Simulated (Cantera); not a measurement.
A Cantera script and its output.

```python
import numpy as np
import cantera as ct

gas = ct.Solution("gri30.yaml")
gas.TPX = 523, 11000, {'C2H4': 1, 'O2': 3.06, 'N2': 12.6}
flame = ct.FreeFlame(gas, width=0.19)
flame.set_refine_criteria(ratio=3, slope=0.08, curve=0.16)
flame.transport_model = "mixture-averaged"
flame.solve(loglevel=0, auto=True)
z, T = flame.grid, flame.T
thick = (T[-1] - T[0]) / np.gradient(T, z).max()
show = ['C2H4', 'O2', 'H2O2', 'CH3', 'C2H2', 'CH2CO']
print(f"laminar burning velocity  {flame.velocity[0] * 100:.3f} cm/s")
print(f"burnt temperature         {T[-1]:.1f} K")
print(f"thermal thickness         {thick * 1e3:.4f} mm")
print(f"grid points               {len(z)}")
z0 = z[flame.heat_release_rate.argmax()]
print(f"{'z/mm':>9s}{'T/K':>9s}{'u/(m/s)':>9s}" + "".join(f"{s:>11s}" for s in show))
rows = []
for k in (-3, -2, -1.5, -1, -0.5, -0.25, 0, 0.25, 0.5, 1, 2, 4, 8):
    zz = z0 + k * thick
    rows.append([k * thick, np.interp(zz, z, T), np.interp(zz, z, flame.velocity),
                 *(np.interp(zz, z, flame.X[gas.species_index(s)]) for s in show)])
    print(f"{rows[-1][0] * 1e3:9.3f}{rows[-1][1]:9.1f}{rows[-1][2]:9.3f}" + "".join(f"{x:11.3e}" for x in rows[-1][3:]))
```

It prints:

```
laminar burning velocity  220.974 cm/s
burnt temperature         2309.4 K
thermal thickness         2.1689 mm
grid points               177
     z/mm      T/K  u/(m/s)       C2H4         O2       H2O2        CH3       C2H2      CH2CO
   -6.507    523.0    2.210  6.002e-02  1.836e-01  1.407e-09  2.466e-09  5.451e-10  1.237e-10
   -4.338    523.1    2.211  5.999e-02  1.836e-01  2.886e-08  4.380e-08  1.396e-08  3.985e-09
   -3.253    523.7    2.216  5.993e-02  1.833e-01  2.660e-07  3.165e-07  1.655e-07  6.283e-08
   -2.169    532.4    2.259  5.960e-02  1.823e-01  3.446e-06  3.579e-06  3.637e-06  2.144e-06
   -1.084    754.1    3.247  5.170e-02  1.649e-01  2.696e-05  3.124e-04  2.457e-04  2.824e-04
   -0.542   1151.6    5.053  3.269e-02  1.295e-01  3.164e-05  8.441e-04  1.243e-03  1.684e-03
    0.000   1554.7    6.947  9.898e-03  8.702e-02  3.461e-06  9.328e-04  2.251e-03  2.245e-03
    0.542   1769.0    7.970  1.040e-03  5.825e-02  1.809e-07  2.637e-04  7.619e-04  7.207e-04
    1.084   1823.6    8.221  4.268e-05  4.473e-02  5.845e-08  2.300e-05  5.565e-05  8.492e-05
    2.169   1846.9    8.295  3.168e-08  3.572e-02  5.088e-08  7.372e-08  6.682e-08  3.363e-07
    4.338   1868.5    8.355  2.390e-12  3.139e-02  4.739e-08  2.728e-11  6.992e-12  1.118e-10
    8.676   1891.5    8.437  9.132e-17  2.962e-02  4.319e-08  3.260e-15  3.386e-16  1.236e-14
   17.351   1924.2    8.561  2.125e-21  2.877e-02  3.776e-08  1.091e-16  1.092e-20  1.001e-18
```

Cantera simulation using GRI-Mech 3.0 (53 species, 325 reactions); the numbers are that mechanism's predictions, not measurements. GRI-Mech 3.0 was tuned for natural gas; its chemistry of ethylene as a main component is partial and can be far from experiment. Burning velocities carry a grid error of a few per cent, more on coarse grids.
